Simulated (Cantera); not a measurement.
A freely propagating, adiabatic, planar premixed flame of C2H4 : O2 : N2 = 1 : 2.14 : 8.06 (molar parts), equivalence ratio 1.4, unburnt at 473 K and 1.00 atm; mixture-averaged transport, grid criteria slope 0.08 and curve 0.16, no radiation.

Model: GRI-Mech 3.0 (53 species, 325 reactions), integrated in Cantera. GRI-Mech 3.0 was tuned for natural gas; its chemistry of ethylene as a main component is partial and can be far from experiment. Burning velocities carry a grid error of a few per cent, more on coarse grids.

x: mole fraction of selected species; z is measured from the peak of heat release.

```csv
z (mm),T (K),u (m/s),x C2H4,x O2,x C2H2,x NO,x C2H,x CH2O
-0.680,473,1.70,0.0892,0.191,1.17e-8,<1e-8,<1e-8,4.33e-8
-0.453,473,1.70,0.0891,0.191,?,<1e-8,<1e-8,?
-0.340,475,1.71,0.0889,0.190,1.07e-6,<1e-8,<1e-8,4.02e-6
-0.227,490,1.78,0.0881,0.188,1.41e-5,1.82e-8,<1e-8,5.02e-5
-0.113,756,2.80,0.0770,0.165,0.000527,7.02e-7,<1e-8,0.00128
-0.0567,1182,4.48,0.0528,0.125,0.00228,3.02e-6,6.93e-8,0.00238
0,1611,6.26,0.0222,0.0782,0.00583,8.45e-6,3.65e-6,0.00131
0.0567,1907,7.53,?,?,0.00626,?,1.83e-5,?
0.113,2067,8.20,0.000533,0.0221,0.00286,3.57e-5,1.90e-5,0.000159
0.227,2158,8.54,1.96e-6,0.00684,0.000160,6.64e-5,1.88e-6,1.15e-5
0.453,2187,8.61,<1e-8,0.00265,3.70e-7,8.98e-5,<1e-8,2.62e-8
0.907,2211,8.68,<1e-8,0.00196,<1e-8,9.95e-5,<1e-8,<1e-8
1.81,2243,8.79,<1e-8,0.00147,<1e-8,0.000107,<1e-8,<1e-8
```

**Question.** Some entries are withheld; supply them.

**Answer.** 
- -0.453, x C2H2: 1.22e-7
- -0.453, x CH2O: 4.60e-7
- 0.0567, x C2H4: 0.00477
- 0.0567, x O2: 0.0429
- 0.0567, x NO: 1.94e-5
- 0.0567, x CH2O: 0.000429
